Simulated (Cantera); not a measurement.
Input (Python, Cantera) and output of one run.

```python
import numpy as np
import cantera as ct

gas_names = """
    CrO3 N2 O O3 N NO
""".split()
cond_names = """
    CrN(s) Cr2N(s) Cr2O3(s) Cr2O3(L)
""".split()


# ... load() reads the species with a 1 bar reference pressure and builds the phases ...
species = {s.name: s for s in load("nasa_gas.yaml", gas_names) + load("nasa_condensed.yaml", cond_names)}
# Each term lists the table entries of one substance; the one whose range holds T is used.
reactions = {
    '2 CrO3(g) + N2(g) = 2 CrN + 6 O(g)':
        [(-2, ['CrO3']), (-1, ['N2']), (2, ['CrN(s)']), (6, ['O'])],
    'O3(g) + Cr2N = N(g) + Cr2O3':
        [(-1, ['O3']), (-1, ['Cr2N(s)']), (1, ['N']), (1, ['Cr2O3(s)', 'Cr2O3(L)'])],
    '6 CrN + O3(g) = 3 NO(g) + 3 Cr2N':
        [(-6, ['CrN(s)']), (-1, ['O3']), (3, ['NO']), (3, ['Cr2N(s)'])],
}


def pick(names, T):
    return next(species[n] for n in names if species[n].thermo.min_temp <= T <= species[n].thermo.max_temp)


results = []
for label, terms in reactions.items():
    print(label)
    print("     T/K   dH/kJ  dS/(J/K)   dG/kJ   log10 K")
    for T in [1323, 1373, 1423, 1473, 1523, 1573, 1623]:
        used = [(nu, pick(names, T)) for nu, names in terms]
        dH = sum(nu * s.thermo.h(T) for nu, s in used) / 1e6
        dS = sum(nu * s.thermo.s(T) for nu, s in used) / 1e3
        dG = dH - T * dS / 1e3
        logK = -dG * 1e6 / (ct.gas_constant * T * np.log(10))
        results.append((label, T, dH, dS, dG, logK, [s.name for _, s in used]))
        print(f"{T:8g} {dH:8.1f} {dS:8.1f} {dG:8.1f} {logK:8.2f}")
```

Result:

```
2 CrO3(g) + N2(g) = 2 CrN + 6 O(g)
     T/K   dH/kJ  dS/(J/K)   dG/kJ   log10 K
    1323   1897.6    399.7   1368.7   -54.04
    1373   1899.6    401.2   1348.7   -51.31
    1423   1901.6    402.7   1328.6   -48.77
    1473   1903.7    404.1   1308.4   -46.40
    1523   1905.7    405.5   1288.2   -44.18
    1573   1907.8    406.8   1267.9   -42.10
    1623   1909.8    408.1   1247.5   -40.15
O3(g) + Cr2N = N(g) + Cr2O3
     T/K   dH/kJ  dS/(J/K)   dG/kJ   log10 K
    1323   -671.3    -54.5   -599.2    23.66
    1373   -671.6    -54.7   -596.5    22.69
    1423   -671.9    -54.9   -593.7    21.79
    1473   -672.3    -55.2   -591.0    20.96
    1523   -672.8    -55.5   -588.2    20.17
    1573   -673.4    -55.9   -585.4    19.44
    1623   -674.0    -56.3   -582.6    18.75
6 CrN + O3(g) = 3 NO(g) + 3 Cr2N
     T/K   dH/kJ  dS/(J/K)   dG/kJ   log10 K
    1323    448.7    339.0      0.2    -0.01
    1373    449.6    339.6    -16.8     0.64
    1423    450.5    340.3    -33.8     1.24
    1473    451.6    341.1    -50.8     1.80
    1523    452.7    341.8    -67.9     2.33
    1573    454.0    342.6    -85.0     2.82
    1623    455.3    343.4   -102.1     3.29
```

Standard-state values (1 bar) from the NASA 1993 polynomials, evaluated with Cantera. Condensed species are held in their standard states even where they would react or evaporate.
